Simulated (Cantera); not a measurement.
Charge: 1 mol Ti(NMe2)4, 0.5 mol NH3, 0.5 mol O2, at 24.8 Torr.

Equilibrium computed with Cantera from the NASA thermochemical tables; the gas is ideal and each condensed phase is pure. Candidate condensed phases: C, C6H6, C7H8, C8H18, H2O, Ti, TiC, TiN, TiO, TiO2, Ti2O3, Ti3O5, Ti4O7; 139 gas species. The feed counts by its element totals alone. Mutual solubility and eutectic melting of coexisting phases are not modelled. TiN, TiC: taken at fixed stoichiometry. Condensed phases not in the tables: Magnéli phases beyond Ti4O7, solid solutions among these carbides, nitrides and lower oxides. Equilibrium is a limit: real reactors are often held back by kinetics, nucleation or transport.

x: gas mole fraction; n: condensed amount in mol.

```tsv
T (°C)	x H2	x N2	x CO	x H	x HCN	x CH4	n C(graphite)	n TiN(s)	n Ti4O7(s)	n TiC(s)
825	0.836	0.122	0.0403	1.25e-7	6.92e-6	0.000844	7.37	0.780	0.0551	0
925	0.822	0.113	0.0645	9.49e-7	2.22e-5	0.000358	6.99	1.00	0	0
1025	0.822	0.113	0.0645	5.35e-6	6.19e-5	0.000178	7.00	1.00	0	0
1125	0.822	0.113	0.0645	(withheld)	(withheld)	(withheld)	7.00	1.00	0	0
1225	0.797	0.140	0.0625	(withheld)	(withheld)	(withheld)	5.99	0	0	1.00
1325	0.796	0.140	0.0625	0.000261	0.000676	3.44e-5	5.99	0	0	1.00
1425	0.796	0.140	0.0625	0.000710	0.00121	2.30e-5	5.98	0	0	1.00
1525	0.794	0.139	0.0624	0.00173	0.00202	1.61e-5	5.96	0	0	1.00
1625	0.791	0.139	0.0624	0.00383	0.00320	1.17e-5	5.94	0	0	1.00
1725	0.787	0.138	0.0623	0.00783	0.00481	8.71e-6	5.90	0	0	1.00
```

### Question
What belongs in the gaps?

### Answer

- 1225, x H: 8.44e-5
- 1225, x HCN: 0.000349
- 1225, x CH4: 5.43e-5
- 1125, x H: 2.36e-5
- 1125, x HCN: 0.000149
- 1125, x CH4: 9.75e-5
